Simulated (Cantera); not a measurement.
## Thermodynamics of thermal oxidation and active oxidation of silicon, feed Si + H₂O + H₂

Input: 1 mol Si, 0.0027 mol H₂O, 1.2 mol H₂.

Equilibrium computed with Cantera from the NASA thermochemical tables; the gas is ideal and each condensed phase is pure. Candidate condensed phases: H₂O, Si, SiO₂; 18 gas species. Mutual solubility and eutectic melting of coexisting phases are not modelled. The tables hold silica as quartz up to 1696 K and as liquid above; real silica turns to tridymite and cristobalite and melts near 1996 K. Gases not in the tables: Si(OH)₄. Kinetics and transport are ignored.

Stable condensed phases:

```
T in K \ P in Pa
            0.10    0.75     5.6      42     320    2400   18000  130000 1000000
   1675        A       B       B       B       B       B       B       B       C
   1600        B       B       B       B       B       B       B       C       C
   1525        B       B       B       B       B       B       B       C       C
   1450        B       B       B       B       B       B       C       C       C
   1375        B       B       B       B       B       C       C       C       C
   1300        B       B       B       B       B       C       C       C       C
   1225        B       B       B       B       C       C       C       C       C
   1150        B       B       C       C       C       C       C       C       C
   1075        B       C       C       C       C       C       C       C       C
```

A: gas only; B: Si; C: Si + SiO₂.
